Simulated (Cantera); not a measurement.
Input (Python, Cantera):

```python
import numpy as np
import cantera as ct

gas = ct.Solution("gri30.yaml")
gas.TPX = 1500, 640000, {'CH4': 0.0057, 'O2': 0.0025, 'N2': 1}
inlet = ct.Reservoir(gas, clone=True)

reactor = ct.IdealGasConstPressureReactor(gas, energy="off", clone=False)
exhaust = ct.Reservoir(gas, clone=True)
tau = [8.5, 4.2, 2, 1, 0.49, 0.24, 0.12, 0.058, 0.028, 0.014, 0.0068][0]
for a, b in ((inlet, reactor), (reactor, exhaust)):
    ct.MassFlowController(a, b, mdot=lambda t: reactor.mass / tau)
net = ct.ReactorNet([reactor])
show = ['CH4', 'O2', 'NO', 'CH2O', 'H2O2', 'CH2', 'NO2']

rows = []
print(f"{'tau/s':>10s}{'T/K':>9s}" + "".join(f"{s:>11s}" for s in show))
for tau in [8.5, 4.2, 2, 1, 0.49, 0.24, 0.12, 0.058, 0.028, 0.014, 0.0068]:
    net.initial_time = 0.0
    net.advance(30 * tau)
    before = gas.X
    net.advance(40 * tau)
    drift = np.max(np.abs(gas.X - before) / (gas.X + 1e-9))
    rows.append([gas.T, *gas[show].X, drift])
    print(f"{tau:10.3e}{gas.T:9.1f}" + "".join(f"{x:11.3e}" for x in gas[show].X))
```

Output:

```
     tau/s      T/K        CH4         O2         NO       CH2O       H2O2        CH2        NO2
 8.500e+00   1500.0  1.177e-03  1.316e-05  1.820e-09  4.669e-08  6.743e-12  4.693e-10  1.223e-13
 4.200e+00   1500.0  1.465e-03  2.681e-05  2.557e-09  1.031e-07  1.249e-11  8.012e-10  3.365e-13
 2.000e+00   1500.0  1.790e-03  5.496e-05  3.577e-09  2.350e-07  2.304e-11  1.391e-09  9.085e-13
 1.000e+00   1500.0  2.092e-03  1.033e-04  4.633e-09  4.916e-07  3.931e-11  2.233e-09  2.061e-12
 4.900e-01   1500.0  2.392e-03  1.888e-04  5.596e-09  1.004e-06  6.561e-11  3.374e-09  4.198e-12
 2.400e-01   1500.0  2.688e-03  3.309e-04  6.148e-09  1.953e-06  1.059e-10  4.636e-09  7.418e-12
 1.200e-01   1500.0  2.992e-03  5.497e-04  5.992e-09  3.571e-06  1.627e-10  5.727e-09  1.105e-11
 5.800e-02   1500.0  3.377e-03  9.010e-04  4.793e-09  6.434e-06  2.409e-10  6.355e-09  1.336e-11
 2.800e-02   1500.0  3.916e-03  1.414e-03  2.546e-09  1.095e-05  3.121e-10  5.725e-09  1.050e-11
 1.400e-02   1500.0  4.633e-03  1.988e-03  5.968e-10  1.581e-05  2.952e-10  3.370e-09  3.376e-12
 6.800e-03   1500.0  5.258e-03  2.340e-03  5.248e-11  1.642e-05  1.926e-10  1.200e-09  3.197e-13
```

Detailed kinetics in Cantera: GRI-Mech 3.0 (53 species, 325 reactions).
